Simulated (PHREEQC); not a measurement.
Solution A (150 mmol/kgw NaHCO3 and 14 mmol/kgw Na2HPO4) is mixed with solution B (0.0048 mol HF, 0.00099 mol NH4HF2, 0.00013 mol (NH4)2SiF6 and 0.018 mol H2SO4 per kg of water) at 25 °C; shares are by mass of water, 1 kg in all. Oxygen is held at 0.21 atm. No CO2 enters from the air. Only these solids could form: SiO2(a), Mirabilite, Nahcolite, Natron.

All values are PHREEQC results (ion-association model, wateq4f.dat), not measurements.

Q: Predict pH, HCO3- (mol/kgw), HPO4-2 (mol/kgw), HF (mol/kgw) at share of solution B = 0, 0.3, 0.4, 0.8.

A: 
```json
[
 {"share of solution B": "0", "pH": "8.00", "HCO3- (mol/kgw)": "0.138", "HPO4-2 (mol/kgw)": "0.0120", "HF (mol/kgw)": "0"},
 {"share of solution B": "0.3", "pH": "7.19", "HCO3- (mol/kgw)": "0.0912", "HPO4-2 (mol/kgw)": "0.00634", "HF (mol/kgw)": "1.53e-7"},
 {"share of solution B": "0.4", "pH": "6.97", "HCO3- (mol/kgw)": "0.0739", "HPO4-2 (mol/kgw)": "0.00451", "HF (mol/kgw)": "3.41e-7"},
 {"share of solution B": "0.8", "pH": "3.95", "HCO3- (mol/kgw)": "0.000145", "HPO4-2 (mol/kgw)": "2.73e-6", "HF (mol/kgw)": "0.000657"}
]
```

H3PO4, which wateq4f.dat lacks, is added to it with the constant of phreeqc.dat. SiF6-2 is the database's only silicon fluoride.
